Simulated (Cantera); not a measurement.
Cantera with NASA thermochemical tables; ideal gases at 1 bar, condensed phases pure. Values are per mole of reaction as written; species without (g) are pure solids or liquids, kept so even where they would boil at 1 bar. VN, VO: taken at fixed stoichiometry.

2 NO(g) + VO₂(g) → V + 2 NO₂(g)

```json
[
 {"T (K)": "300", "ΔH° (kJ)": "…", "ΔS° (J/K)": "…", "ΔG° (kJ)": "…", "log10 K": "…"},
 {"T (K)": "650", "ΔH° (kJ)": "…", "ΔS° (J/K)": "…", "ΔG° (kJ)": "…", "log10 K": "…"},
 {"T (K)": "850", "ΔH° (kJ)": "120.8", "ΔS° (J/K)": "-174.4", "ΔG° (kJ)": "269.0", "log10 K": "-16.53"},
 {"T (K)": "1050", "ΔH° (kJ)": "123.2", "ΔS° (J/K)": "-171.9", "ΔG° (kJ)": "303.7", "log10 K": "-15.11"},
 {"T (K)": "1250", "ΔH° (kJ)": "126.0", "ΔS° (J/K)": "-169.4", "ΔG° (kJ)": "337.8", "log10 K": "-14.12"},
 {"T (K)": "1450", "ΔH° (kJ)": "129.3", "ΔS° (J/K)": "-167.0", "ΔG° (kJ)": "371.4", "log10 K": "-13.38"},
 {"T (K)": "1650", "ΔH° (kJ)": "…", "ΔS° (J/K)": "…", "ΔG° (kJ)": "…", "log10 K": "…"},
 {"T (K)": "1850", "ΔH° (kJ)": "137.7", "ΔS° (J/K)": "-161.9", "ΔG° (kJ)": "437.2", "log10 K": "-12.34"},
 {"T (K)": "2050", "ΔH° (kJ)": "142.8", "ΔS° (J/K)": "-159.3", "ΔG° (kJ)": "469.3", "log10 K": "-11.96"}
]
```

Complete the blanks.


- 300, ΔH° (kJ): 118.5
- 300, ΔS° (J/K): -177.5
- 300, ΔG° (kJ): 171.7
- 300, log10 K: -29.90
- 650, ΔH° (kJ): 119.1
- 650, ΔS° (J/K): -176.6
- 650, ΔG° (kJ): 233.9
- 650, log10 K: -18.80
- 1650, ΔH° (kJ): 133.2
- 1650, ΔS° (J/K): -164.5
- 1650, ΔG° (kJ): 404.6
- 1650, log10 K: -12.81
